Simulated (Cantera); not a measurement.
A closed system holds: 1 mol SiCl4, 2 mol CH4, 1800 mol H2.

Cantera equilibrium calculation (NASA polynomials, part measured and part estimated; ideal gas, pure solids and liquids). Candidate condensed phases: C, C6H6, C7H8, C8H18, Si, SiC; 109 gas species. The tables' values for SiCl3 are old estimates. Equilibrium is a limit: real reactors are often held back by kinetics, nucleation or transport.

### Question
What condenses at these points (T in °C, P in Pa): (1325, 6300); (1775, 100); (1025, 13000); (725, 790); (1325, 13000); (1925, 790)?

### Answer
```json
[
 {"T (°C)": "1325", "P in Pa": "6300", "condensed phases": "C + SiC", "Si condensed (%)": "100.0"},
 {"T (°C)": "1775", "P in Pa": "100", "condensed phases": "gas only", "Si condensed (%)": "0.0"},
 {"T (°C)": "1025", "P in Pa": "13000", "condensed phases": "SiC", "Si condensed (%)": "100.0"},
 {"T (°C)": "725", "P in Pa": "790", "condensed phases": "SiC", "Si condensed (%)": "100.0"},
 {"T (°C)": "1325", "P in Pa": "13000", "condensed phases": "C + SiC", "Si condensed (%)": "100.0"},
 {"T (°C)": "1925", "P in Pa": "790", "condensed phases": "gas only", "Si condensed (%)": "0.0"}
]
```
